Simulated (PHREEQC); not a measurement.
PHREEQC input (ion-association model, phreeqc.dat):

```
SOLUTION 1
  temp 25
  units mmol/kgw
  pH 7 charge
  Cl 34
  Cd 17
END
```

Output (species under 1e-10 mol/kgw left out):

```
Initial solution 1.

-----------------------------Solution composition------------------------------

	Elements           Molality       Moles

	Cd                1.700e-02   1.700e-02
	Cl                3.400e-02   3.400e-02

----------------------------Description of solution----------------------------

                                       pH  =   5.759      Charge balance
                                       pe  =   4.000
    Specific Conductance (µS/cm,  25°C)  = 2269
                        Density (g/cm³)  =   0.99978
                               Volume (L)  =   1.00333
                        Activity of water  =   0.999
                 Ionic strength (mol/kgw)  =   3.145e-02
                       Mass of water (kg)  =   1.000e+00
                 Total alkalinity (eq/kg)  =   2.292e-15
                       Temperature (°C)  =  25.00
                  Electrical balance (eq)  =  -4.712e-12
 Percent error, 100*(Cat-|An|)/(Cat+|An|)  =  -0.00
                               Iterations  =   5
                                  Total H  = 1.110124e+02
                                  Total O  = 5.550622e+01

----------------------------Distribution of species----------------------------

                                               Log       Log       Log    mole V
   Species          Molality    Activity  Molality  Activity     Gamma  cm³/mol

   H+              1.998e-06   1.743e-06    -5.699    -5.759    -0.059      0.00
   OH-             6.898e-09   5.802e-09    -8.161    -8.236    -0.075     -3.94
   H2O             5.551e+01   9.993e-01     1.744    -0.000     0.000     18.07
Cd            1.700e-02
   CdCl+           8.824e-03   7.476e-03    -2.054    -2.126    -0.072      6.17
   Cd+2            7.541e-03   3.885e-03    -2.123    -2.411    -0.288    -18.35
   CdCl2           6.234e-04   6.279e-04    -3.205    -3.202     0.003     23.14
   CdCl3-          9.423e-06   7.983e-06    -5.026    -5.098    -0.072     69.45
   CdOHCl          1.757e-06   1.770e-06    -5.755    -5.752     0.003     (0)
   CdOH+           2.186e-07   1.852e-07    -6.660    -6.732    -0.072     (0)
   Cd2OH+3         1.568e-08   3.525e-09    -7.805    -8.453    -0.648     (0)
Cl            3.400e-02
   Cl-             2.390e-02   2.015e-02    -1.622    -1.696    -0.074     18.21
   CdCl+           8.824e-03   7.476e-03    -2.054    -2.126    -0.072      6.17
   CdCl2           6.234e-04   6.279e-04    -3.205    -3.202     0.003     23.14
   CdCl3-          9.423e-06   7.983e-06    -5.026    -5.098    -0.072     69.45
   CdOHCl          1.757e-06   1.770e-06    -5.755    -5.752     0.003     (0)

------------------------------Saturation indices-------------------------------

  Phase               SI** log IAP   log K(298 K,   1 atm)

  Cd(OH)2          -4.54      9.11   13.65  Cd(OH)2
  H2(g)           -19.57    -22.67   -3.10  H2
  H2O(g)           -1.50     -0.00    1.50  H2O
  O2(g)           -44.15    -47.05   -2.89  O2

**For a gas, SI = log10(fugacity). Fugacity = pressure * phi / 1 atm.
  For ideal gases, phi = 1.
```

No solid was allowed to form. Complexes and solids missing from the database can't appear. Rows of some solids may be left out of the saturation table. The pe isn't typed and stays at its default of 4, so the indices of metals, sulfur and redox gases mean little. The printed conductance leaves out ions that have no diffusion coefficient in the database.
